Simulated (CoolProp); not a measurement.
1-butene at 298.15 K and 0.118 MPa is compressed adiabatically to 0.774 MPa with isentropic efficiency 0.9. Each further row changes one setting.

Computed with CoolProp (reference Helmholtz-energy equation of state, Lemmon 2005). It is a short technical equation, of lower accuracy than the large ones.

```csv
case,work (kJ/kg),final temperature (K),final density (kg/m³)
as stated,94.7,[?],[?]
efficiency 1,[?],360.3,16.5
efficiency 0.65,[?],383.7,[?]
```

Question: Fill in the missing entries.

Answer: 
- as stated, final temperature (K): 365.2
- as stated, final density (kg/m³): 16.2
- efficiency 1, work (kJ/kg): 85.3
- efficiency 0.65, work (kJ/kg): 131
- efficiency 0.65, final density (kg/m³): 15.1
